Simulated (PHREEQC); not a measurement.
Predominance of As at 10 °C: total As 8e-05 mol/kgw, in an inert sodium salt; pH is set by adding NaOH or an inert acid, and the ionic strength runs from 0.010 to 0.13 mol/kgw over the map. No CO2 enters from the air. The second axis is pe, inside the stability field of water, with full redox equilibrium. Only these solids could form: Arsenolite, As_native.  Each point names the form that holds most of the As.

Computed with PHREEQC (ion-association model, wateq4f.dat).

Q: Which form predominates at each of these points? (1) pH 1, pe 0.5 (Eh 0.03 V); (2) pH 13, pe -1 (Eh -0.06 V); (3) pH 1, pe 12.5 (Eh 0.70 V); (4) pH 10, pe 8 (Eh 0.45 V); (5) pH 3, pe 2 (Eh 0.11 V); (6) pH 5, pe 14 (Eh 0.79 V).

A: (1) As_native (solid); (2) AsO4-3; (3) H3AsO4 (aq); (4) HAsO4-2; (5) H3AsO3 (aq); (6) H2AsO4-.

Phases and species missing from the database can't appear, and slow reactions may keep a real system off this map. Constants without temperature data keep their 25 °C values here.
